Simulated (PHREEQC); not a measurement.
Part of a PHREEQC output (ion-association model, wateq4f.dat) (species under 1e-09 mol/kgw left out):

```
Initial solution 1.

-----------------------------Solution composition------------------------------

	Elements           Molality       Moles

	Ba                3.700e-03   3.700e-03
	Cl                1.314e-01   1.314e-01
	Cu(2)             1.000e-02   1.000e-02
	N(5)              2.000e-02   2.000e-02
	Na                1.200e-01   1.200e-01
	Pb                2.000e-03   2.000e-03

----------------------------Description of solution----------------------------

                                       pH  =   4.353      Charge balance
                                       pe  =   4.000
                        Activity of water  =   0.995
                 Ionic strength (mol/kgw)  =   1.507e-01
                       Mass of water (kg)  =   1.000e+00
                 Total alkalinity (eq/kg)  =  -4.565e-17
                       Temperature (°C)  =  95.00
                  Electrical balance (eq)  =   2.052e-14
 Percent error, 100*(Cat-|An|)/(Cat+|An|)  =   0.00
                               Iterations  =  10
                                  Total H  = 1.110125e+02
                                  Total O  = 5.556627e+01

----------------------------Distribution of species----------------------------

                                               Log       Log       Log    mole V
   Species          Molality    Activity  Molality  Activity     Gamma  cm³/mol

   H+              5.646e-05   4.434e-05    -4.248    -4.353    -0.105      0.00
   OH-             1.454e-08   1.012e-08    -7.838    -7.995    -0.157     (0)
   H2O             5.551e+01   9.953e-01     1.744    -0.002     0.000     18.73
Ba            3.700e-03
   Ba+2            3.700e-03   1.034e-03    -2.432    -2.985    -0.553     (0)
Cl            1.314e-01
   Cl-             1.230e-01   8.612e-02    -0.910    -1.065    -0.155     (0)
   CuCl+           5.928e-03   4.194e-03    -2.227    -2.377    -0.150     (0)
   PbCl+           1.613e-03   1.172e-03    -2.792    -2.931    -0.139     (0)
   CuCl2           3.458e-04   3.580e-04    -3.461    -3.446     0.015     (0)
   PbCl2           5.357e-05   5.546e-05    -4.271    -4.256     0.015     (0)
   PbCl3-          7.412e-06   5.383e-06    -5.130    -5.269    -0.139     (0)
   PbCl4-2         1.234e-06   3.433e-07    -5.909    -6.464    -0.556     (0)
   CuCl3-          4.223e-07   2.987e-07    -6.374    -6.525    -0.150     (0)
   CuCl4-2         1.713e-09   4.790e-10    -8.766    -9.320    -0.553     (0)
Cu(2)         1.000e-02
   CuCl+           5.928e-03   4.194e-03    -2.227    -2.377    -0.150     (0)
   Cu+2            3.669e-03   1.127e-03    -2.435    -2.948    -0.513     (0)
   CuCl2           3.458e-04   3.580e-04    -3.461    -3.446     0.015     (0)
   Cu2(OH)2+2      2.800e-05   7.791e-06    -4.553    -5.108    -0.556     (0)
   CuCl3-          4.223e-07   2.987e-07    -6.374    -6.525    -0.150     (0)
   CuOH+           3.576e-07   2.530e-07    -6.447    -6.597    -0.150     (0)
   Cu(OH)2         1.146e-08   1.186e-08    -7.941    -7.926     0.015     (0)
   CuCl4-2         1.713e-09   4.790e-10    -8.766    -9.320    -0.553     (0)
N(5)          2.000e-02
   NO3-            1.998e-02   1.367e-02    -1.699    -1.864    -0.165     (0)
   PbNO3+          2.334e-05   1.695e-05    -4.632    -4.771    -0.139     (0)
Na            1.200e-01
   Na+             1.200e-01   8.712e-02    -0.921    -1.060    -0.139     (0)
Pb            2.000e-03
   PbCl+           1.613e-03   1.172e-03    -2.792    -2.931    -0.139     (0)
   Pb+2            3.012e-04   8.380e-05    -3.521    -4.077    -0.556     (0)
   PbCl2           5.357e-05   5.546e-05    -4.271    -4.256     0.015     (0)
   PbNO3+          2.334e-05   1.695e-05    -4.632    -4.771    -0.139     (0)
   PbCl3-          7.412e-06   5.383e-06    -5.130    -5.269    -0.139     (0)
   PbCl4-2         1.234e-06   3.433e-07    -5.909    -6.464    -0.556     (0)
   PbOH+           5.050e-08   3.668e-08    -7.297    -7.436    -0.139     (0)
   Pb2OH+3         1.224e-09   6.880e-11    -8.912   -10.162    -1.250     (0)

------------------------------Saturation indices-------------------------------

  Phase               SI** log IAP   log K(368 K,   1 atm)

  Atacamite         1.36      6.09    4.74  Cu2(OH)3Cl
  Cotunnite        -2.22     -6.21   -3.99  PbCl2
  Cu(OH)2          -0.76      5.75    6.51  Cu(OH)2
  Cu2(OH)3NO3      -1.53      5.29    6.82  Cu2(OH)3NO3
  H2(g)           -16.71    -20.10   -3.40  H2
  H2O(g)           -0.05     -0.00    0.04  H2O
  Halite           -3.83     -2.12    1.71  NaCl
  Litharge         -5.81      4.63   10.44  PbO
  Massicot         -5.94      4.63   10.57  PbO
  Melanothallite   -7.09     -5.08    2.01  CuCl2
  Minium          -28.78     30.59   59.37  Pb3O4
  O2(g)           -30.77    -33.89   -3.11  O2
  Pb(OH)2          -1.57      4.63    6.20  Pb(OH)2
  Pb2O(OH)2       -16.95      9.25   26.20  PbO:Pb(OH)2
  Pb2O3           -35.08     25.96   61.04  Pb2O3
  PbMetal         -16.40    -12.08    4.33  Pb
  PbO:0.3H2O       -8.35      4.63   12.98  PbO:0.33H2O
  Plattnerite     -18.11     21.33   39.44  PbO2
  Tenorite          0.26      5.76    5.50  CuO

**For a gas, SI = log10(fugacity). Fugacity = pressure * phi / 1 atm.
  For ideal gases, phi = 1.
```

Question: What share of the Pb does its main species hold, and what mean charge does dissolved Pb carry?

Answer: PbCl+ holds 81 % of the Pb; over all its species the charge per Pb is 1.11.

Precipitation was switched off in this run. The solution is supersaturated, for example in Atacamite, Tenorite (slow to form), so a real one may precipitate; this is no full list. Species that the database lacks are ignored. At this temperature some constants are extrapolated from 25 °C, and those without enthalpy data are left unchanged. Rows of some solids may be left out of the saturation table. The pe isn't typed and stays at its default of 4, so the indices of metals, sulfur and redox gases mean little. Solids whose constants lack an enthalpy keep their 25 °C log K in the table.
